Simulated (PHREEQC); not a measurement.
**Copper plating or etch bath: speciation**

Dissolve 0.0014 mol CuCl2 and 5.5e-05 mol H2SO4 per kg of water at 25 °C. Closed to the air; pH follows from the charge balance.

Equilibrium calculation in PHREEQC: ion-association model, wateq4f.dat.

Q: Give the saturation index SI = log(IAP/K) of Atacamite (Cu2(OH)3Cl), Cu(OH)2 (Cu(OH)2), Chalcanthite (CuSO4:5H2O), Tenorite (CuO), Antlerite (Cu3(OH)4SO4), before anything precipitates. Which could form?

A: Atacamite -3.92; Cu(OH)2 -3.64; Chalcanthite -4.79; Tenorite -2.62; Antlerite -5.72. All of them are undersaturated. (pH 3.99.)
